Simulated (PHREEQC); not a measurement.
A made-up water analysis in mmol/kgw, 20 °C, pH 7.45, pe -0.6:

| constituent | mmol/kgw |
|---|---|
| Na | 2.7 |
| K | 1.13 |
| Ca | 1.79 |
| Mg | 2.2 |
| Cl | 3.62 |
| S(6) | 1.1 |
| Alkalinity (meq/kgw) | 6.22 |
| Si | 0.0129 |
| Mn(2) | 0.0571 |
| Ba | 0.00788 |

Valence states are taken as typed.

Model: ion-association model, phreeqc.dat, run in PHREEQC.

No solid was allowed to form.

### Question
Estimate the ionic strength, charge-balance error.

### Answer
ionic strength 0.0158 mol/kgw; charge-balance error -0.4 %.

### Question
In which forms is Ca present?

### Answer
Ca+2 90 %, CaSO4 5.1 %, CaHCO3+ 3.9 %, CaCO3 0.5 % of the Ca.

Examples of supersaturated solids here: Rhodochrosite, Barite. Others may be too.
